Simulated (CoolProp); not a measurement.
The fluid at 510.61 K and 5.88 MPa is throttled through a valve to 0.699 MPa with no heat exchange. The same conditions are run with several fluids, on thermodynamics alone (safety and materials aside).

The numbers come from the reference Helmholtz-energy equation of state of each fluid (isobutane: Bücker 2006; acetone: Lemmon 2006; trans-2-butene: Lemmon 2005; neopentane: Lemmon 2006; 1-butene: Lemmon 2005) in CoolProp.

Rank isobutane, acetone, trans-2-butene, neopentane, 1-butene by temperature change (K), highest first.

isobutane (-27.8), 1-butene (-33.1), neopentane (-35.7), trans-2-butene (-37.0), acetone (-111.0)

```json
[
 {"fluid": "isobutane", "final phase": "gas", "final density (kg/m³)": "10.5"},
 {"fluid": "acetone", "final phase": "two-phase, vapour fraction 0.787", "final density (kg/m³)": "18.6"},
 {"fluid": "trans-2-butene", "final phase": "gas", "final density (kg/m³)": "10.4"},
 {"fluid": "neopentane", "final phase": "gas", "final density (kg/m³)": "13.5"},
 {"fluid": "1-butene", "final phase": "gas", "final density (kg/m³)": "10.3"}
]
```
